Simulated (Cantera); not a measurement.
Cantera with NASA thermochemical tables; ideal gases at 1 bar, condensed phases pure. Values are per mole of reaction as written; species without (g) are pure solids or liquids, kept so even where they would boil at 1 bar.

2 AlF₃(g) + N₂(g) ⇌ 2 Al + 2 NF₃(g), with ΔH° = 2155.2 kJ and ΔS° = -166.8 J/K at 300 K.

Question: How far is the shortcut ΔG° ≈ ΔH°(300 K) − T·ΔS°(300 K) from the full temperature-dependent value at 1373, 1473, 1573, 1673, 1773, 1873 K?

Answer: 
```tsv
T (K)	shortcut (kJ)	full (kJ)	difference (kJ)	difference in log10 K	condensed phases
1373	2384.2	2356.9	27.3	-1.04	Al(l)
1473	2400.9	2367.9	32.9	-1.17	Al(l)
1573	2417.6	2378.8	38.8	-1.29	Al(l)
1673	2434.2	2389.4	44.9	-1.40	Al(l)
1773	2450.9	2399.8	51.2	-1.51	Al(l)
1873	2467.6	2410.0	57.6	-1.61	Al(l)
```
The shortcut ignores heat capacities and the phase changes listed.
